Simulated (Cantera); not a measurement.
A perfectly stirred reactor is fed with C2H4 : O2 : N2 = 0.006 : 0.0067 : 1 (molar parts), equivalence ratio 2.7, at 1.00 atm; it is held at 1173 K, and followed from long to short residence time.

Model: GRI-Mech 3.0 (53 species, 325 reactions), integrated in Cantera. GRI-Mech 3.0 was tuned for natural gas; its chemistry of ethylene as a main component is partial and can be far from experiment.

**Question.** What does this change do: pressure from 1.00 atm to 9.87 atm?

**Answer.** 
```json
[
 {"quantity": "x(C2H4) at τ = 0.530 s", "before": "0.000887", "after": "0.000992"},
 {"quantity": "x(O2) at τ = 0.530 s", "before": "0.000679", "after": "0.000284"},
 {"quantity": "x(CH2CO) at τ = 0.530 s", "before": "4.53e-5", "after": "6.13e-5"},
 {"quantity": "x(CH2O) at τ = 0.530 s", "before": "8.80e-6", "after": "1.34e-5"},
 {"quantity": "x(H2O) at τ = 0.530 s", "before": "0.00334", "after": "0.00343"},
 {"quantity": "x(C2H4) at τ = 9.20 ms", "before": "0.00302", "after": "0.00237"},
 {"quantity": "x(O2) at τ = 9.20 ms", "before": "0.00334", "after": "0.00184"},
 {"quantity": "x(CH2CO) at τ = 9.20 ms", "before": "0.000214", "after": "0.000221"},
 {"quantity": "x(CH2O) at τ = 9.20 ms", "before": "7.16e-5", "after": "9.18e-5"},
 {"quantity": "x(H2O) at τ = 9.20 ms", "before": "0.00195", "after": "0.00314"}
]
```

**Question.** What does this change do: O2 0.0067 to 0.019 parts?

**Answer.** 
```json
[
 {"quantity": "x(C2H4) at τ = 0.530 s", "before": "0.000887", "after": "7.88e-6"},
 {"quantity": "x(O2) at τ = 0.530 s", "before": "0.000679", "after": "0.00124"},
 {"quantity": "x(CH2CO) at τ = 0.530 s", "before": "4.53e-5", "after": "1.61e-6"},
 {"quantity": "x(CH2O) at τ = 0.530 s", "before": "8.80e-6", "after": "5.98e-7"},
 {"quantity": "x(H2O) at τ = 0.530 s", "before": "0.00334", "after": "0.0116"},
 {"quantity": "x(C2H4) at τ = 9.20 ms", "before": "0.00302", "after": "0.000340"},
 {"quantity": "x(O2) at τ = 9.20 ms", "before": "0.00334", "after": "0.00637"},
 {"quantity": "x(CH2CO) at τ = 9.20 ms", "before": "0.000214", "after": "5.52e-5"},
 {"quantity": "x(CH2O) at τ = 9.20 ms", "before": "7.16e-5", "after": "2.27e-5"},
 {"quantity": "x(H2O) at τ = 9.20 ms", "before": "0.00195", "after": "0.00925"}
]
```
The temperature is held fixed by assumption; the heat of reaction is taken as removed at once.
